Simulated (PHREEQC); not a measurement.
Model water analysis in mg/L, 20 °C, pH 8.11, pe 8.1: Na 45.2; K 10.8; Ca 92; Mg 147; Cl 99.6; S(6) as SO4 285; Alkalinity as HCO3 652; Ni 3.52; F 0.0892; Li 0.17; Br 0.476; Zn 23.

Cl is adjusted to close the charge balance.
Valence states are taken as typed.

Equilibrium calculation in PHREEQC: ion-association model, wateq4f.dat.

### Question
Give the saturation index SI = log(IAP/K) of Magnesite (MgCO3), Brucite (Mg(OH)2), before anything precipitates. Which could form?

### Answer
Magnesite +1.01; Brucite -3.51. Supersaturated: Magnesite. (pH 8.11.)

The database's nickel carbonate constants are estimates that later reviews lower a good deal. The database's zinc carbonate complexes are estimates, stronger than later reviews accept.

A positive SI says that a solid can form, not how fast.
